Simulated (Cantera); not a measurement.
Predominance diagram of Fe at 1127 °C against the partial pressures of O2 and S2 (log10, bar). Standard-state values (1 bar) from the NASA 1993 polynomials, evaluated with Cantera. Candidates: Fe(γ), FeO(s), FeS(s), Fe2O3(s), Fe3O4(s). Only these pure phases compete in this equilibrium. FeO, FeS: taken at fixed stoichiometry.

```
log p(S2) \ log p(O2)
        columns: -23, -21.3, -19.6, -17.9, -16.1, -14.4, -12.7, -11, -9.3, -7.6, -5.9, -4.1, -2.4, -0.7, 1
      1  A A A A A A A A A B B B B B B
    0.3  A A A A A A A A A B B B B B B
   -0.4  A A A A A A A A A B B B B B B
   -1.1  A A A A A A A A A B B B B B B
   -1.9  A A A A A A A A C B B B B B B
   -2.6  A A A A A A A A C C B B B B B
   -3.3  A A A A A A A D C C B B B B B
     -4  A A A A A A A D C C B B B B B
   -4.7  A A A A A A D D C C B B B B B
   -5.4  A A A A A A D D C C B B B B B
   -6.1  E E E E E E D D C C C B B B B
   -6.9  E E E E E E D D C C C B B B B
   -7.6  E E E E E E D D C C C B B B B
   -8.3  E E E E E E D D C C C B B B B
     -9  E E E E E E D D C C C B B B B
```

A: FeS(s); B: out of reach (another gas would pass 10 bar, or a non-metal would condense); C: Fe3O4(s); D: FeO(s); E: Fe(γ).
